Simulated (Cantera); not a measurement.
Cantera with NASA thermochemical tables; ideal gases at 1 bar, condensed phases pure. Values are per mole of reaction as written; species without (g) are pure solids or liquids, kept so even where they would boil at 1 bar.

7 N2(g) + 2 Cr2O3 → 2 Cr2N + 6 N2O(g), with ΔH° = 2508.6 kJ and ΔS° = -51.5 J/K at 300 K.

### Question
How far is the shortcut ΔG° ≈ ΔH°(300 K) − T·ΔS°(300 K) from the full temperature-dependent value at 498, 698, 898, 1098, 1298, 1498, 1698, 1898 K?

### Answer
```csv
T (K),shortcut (kJ),full (kJ),difference (kJ),difference in log10 K
498,2534.2,2536.9,-2.7,0.29
698,2544.5,2551.4,-6.9,0.52
898,2554.8,2565.4,-10.6,0.62
1098,2565.1,2578.5,-13.4,0.64
1298,2575.4,2590.3,-14.9,0.60
1498,2585.7,2600.7,-15.0,0.52
1698,2596.0,2609.7,-13.7,0.42
1898,2606.3,2617.2,-10.9,0.30
```
The shortcut ignores the heat-capacity change of the reaction.
